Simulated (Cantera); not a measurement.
Cantera run:

```python
import numpy as np
import cantera as ct

gas_names = [...]  # 45 gases of nasa_gas.yaml made of Br, H, N, O, Si
cond_names = """
    Br2(cr) Br2(L) H2O(s) H2O(L) Si(cr) Si(L) SiO2(Lqz) SiO2(hqz) SiO2(L) Si2N2O(s) Si3N4(a)
""".split()


# ... load() reads the species with a 1 bar reference pressure and builds the phases ...
atoms = {
    'Si': {'Si': 1},
    'HBr': {'H': 1, 'Br': 1},
    'N2': {'N': 2},
    'H2O': {'H': 2, 'O': 1},
}
top_T = {'Si2N2O(s)': 2100, 'Si3N4(a)': 2400}  # K; cautious upper limits of use, not melting points


# ... equilibrate(T, P, feed) seeds the gas with the atoms and calls Mixture.equilibrate('TP', solver="vcs", rtol=1e-11, max_steps=5000) ...
results = []
feed = {'Si': 1, 'HBr': 2.7, 'N2': 0.16, 'H2O': 0.00095}  # mol
P = 1333.22  # Pa
for T in [1023, 1098, 1173, 1248, 1323, 1398, 1473, 1548]:
    mix = equilibrate(T, P, feed)
    results.append((T, P, feed, dict(zip(mix.species_names, mix.species_moles))))
    x = sorted(zip(gas.X, gas.species_names), reverse=True)
    print(f"T = {T:g} K  P = {P:g} Pa  gas = {mix.phase_moles(0):.4g} mol")
    print("   x: " + "  ".join(f"{s} {v:.3e}" for v, s in x if v > 1e-05))
    print("   condensed (mol): " + ("  ".join(f"{mix.phase(i).name} {mix.phase_moles(i):.4g}"
          for i in range(1, mix.n_phases) if mix.phase_moles(i) > 1e-12) or "none"))
```

It prints:

```
T = 1023 K  P = 1333.22 Pa  gas = 2.077 mol
   x: H2 6.047e-01  SiBr4 2.876e-01  HBr 8.054e-02  SiBr2 1.227e-02  SiHBr3 1.064e-02  SiBr3 4.130e-03  SiH2Br2 1.860e-04
   condensed (mol): Si(cr) 0.1057  Si2N2O(s) 0.00095  Si3N4(a) 0.07952
T = 1098 K  P = 1333.22 Pa  gas = 2.133 mol
   x: H2 5.652e-01  SiBr4 2.518e-01  HBr 1.261e-01  SiBr2 3.816e-02  SiHBr3 9.701e-03  SiBr3 8.814e-03  SiH2Br2 1.772e-04  Br 2.866e-05
   condensed (mol): Si(cr) 0.101  Si2N2O(s) 0.00095  Si3N4(a) 0.07952
T = 1173 K  P = 1333.22 Pa  gas = 2.234 mol
   x: H2 5.126e-01  SiBr4 1.933e-01  HBr 1.760e-01  SiBr2 9.482e-02  SiBr3 1.523e-02  SiHBr3 7.851e-03  SiH2Br2 1.517e-04  Br 1.223e-04
   condensed (mol): Si(cr) 0.06392  Si2N2O(s) 0.00095  Si3N4(a) 0.07952
T = 1248 K  P = 1333.22 Pa  gas = 2.376 mol
   x: H2 4.522e-01  HBr 2.277e-01  SiBr2 1.726e-01  SiBr4 1.220e-01  SiBr3 1.988e-02  SiHBr3 5.167e-03  Br 4.321e-04  SiH2Br2 1.044e-04  N2 1.149e-05
   condensed (mol): Si2N2O(s) 0.0009499  Si3N4(a) 0.07951
T = 1323 K  P = 1333.22 Pa  gas = 2.495 mol
   x: H2 3.866e-01  HBr 3.070e-01  SiBr2 2.113e-01  SiBr4 7.075e-02  SiBr3 1.995e-02  SiHBr3 2.767e-03  Br 1.455e-03  N2 2.348e-04  SiH2Br2 5.172e-05
   condensed (mol): Si2N2O(s) 0.0009492  Si3N4(a) 0.07923
T = 1398 K  P = 1333.22 Pa  gas = 2.6 mol
   x: HBr 3.577e-01  H2 3.400e-01  SiBr2 2.441e-01  SiBr4 3.322e-02  SiBr3 1.718e-02  Br 3.822e-03  N2 2.542e-03  SiHBr3 1.370e-03  SiH2Br2 2.706e-05  H 2.389e-05  SiBr 1.036e-05
   condensed (mol): Si2N2O(s) 0.0009436  Si3N4(a) 0.07622
T = 1473 K  P = 1333.22 Pa  gas = 2.695 mol
   x: HBr 3.554e-01  H2 3.231e-01  SiBr2 2.759e-01  N2 1.277e-02  SiBr3 1.252e-02  SiBr4 1.180e-02  Br 7.640e-03  SiHBr3 6.287e-04  H 6.228e-05  SiBr 3.416e-05  SiO 1.814e-05  SiH2Br2 1.607e-05  Br2 1.166e-05
   condensed (mol): Si2N2O(s) 0.0009011  Si3N4(a) 0.06233
T = 1548 K  P = 1333.22 Pa  gas = 2.784 mol
   x: H2 3.327e-01  SiBr2 3.080e-01  HBr 3.045e-01  N2 3.118e-02  Br 1.186e-02  SiBr3 7.823e-03  SiBr4 3.203e-03  SiHBr3 2.688e-04  H 1.538e-04  SiO 1.321e-04  SiBr 1.209e-04  Br2 1.279e-05  SiH2Br2 1.085e-05
   condensed (mol): Si2N2O(s) 0.000582  Si3N4(a) 0.0363
```

Equilibrium computed with Cantera from the NASA thermochemical tables; the gas is ideal and each condensed phase is pure. N2 is the only nitrogen source here; it is nearly inert below about 1500 K, so the nitride shown seldom forms there in practice. Mutual solubility and eutectic melting of coexisting phases are not modelled. The tables' values for SiBr3, SiBr are old estimates; treat these amounts as uncertain.
